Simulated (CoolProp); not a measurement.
The fluid at 298.15 K and 0.12 MPa expands adiabatically to 0.0156 MPa with isentropic efficiency 0.85. The same conditions are run with several fluids, on thermodynamics alone (safety and materials aside).

Model: reference Helmholtz-energy equation of state of each fluid (oxygen: Schmidt 1985; carbonyl sulfide: Lemmon 2006; R1234ze(E): Thol 2016; n-perfluorobutane: Gao 2022; methane: Setzmann 1991), in CoolProp.

Problem. Rank oxygen, carbonyl sulfide, R1234ze(E), n-perfluorobutane, methane by work (kJ/kg), highest first.

Solution. methane (211), oxygen (102), carbonyl sulfide (57.5), R1234ze(E) (34.0), n-perfluorobutane (17.0)

```csv
fluid,final temperature (K),final density (kg/m³)
oxygen,186.4,0.322
carbonyl sulfide,207.5,0.546
R1234ze(E),255.7,0.842
n-perfluorobutane,276.7,1.62
methane,199.1,0.151
```
